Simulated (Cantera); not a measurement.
# Counterflow diffusion flame

A counterflow diffusion flame at 1.00 atm, nozzles 20 mm apart: fuel side 59.2 % C2H4, 40.8 % N2 at 498 K, oxidiser side 20.0 % O2, 80.0 % N2 at 375 K, fuel mass flux 0.96 times the oxidiser's; mixture-averaged transport, no radiation.

Cantera simulation using GRI-Mech 3.0 (53 species, 325 reactions); the numbers are that mechanism's predictions, not measurements. GRI-Mech 3.0 was tuned for natural gas; its chemistry of ethylene as a main component is partial and can be far from experiment. GRI-Mech 3.0 has no aromatics or soot, which form on the fuel side of real flames. The maximum strain rate includes the flame's own expansion and is several times the mean.

```
oxidiser flux (kg/m²/s)  max strain (1/s)  mean strain (1/s)  T max (K)  peak x OH  peak x H  peak x NO  peak x CO  peak x C2H2
-----------------------  ----------------  -----------------  ---------  ---------  --------  ---------  ---------  -----------
0.25                                  173               30.8       2085    0.00635   0.00398   0.000318     0.0749       0.0653
0.34                                  227               41.9       2069    0.00634   0.00423   0.000305     0.0744       0.0645
0.45                                  293               55.5       2054    0.00631   0.00446   0.000292     0.0740       0.0637
0.6                                   381               74.0       2038    0.00627   0.00469   0.000277     0.0736       0.0629
0.79                                  491               97.5       2025    0.00623   0.00492   0.000261     0.0734       0.0622
1.1                                   664                136       2005    0.00611   0.00517   0.000237     0.0733       0.0610
1.4                                   828                173       1990    0.00599   0.00535   0.000217     0.0734       0.0598
1.9                                  1090                234       1968    0.00579   0.00552   0.000189     0.0738       0.0580
2.5                                  1400                308       1945    0.00556   0.00564   0.000163     0.0747       0.0560
```
x: mole fraction; the columns are a selection and need not sum to one.
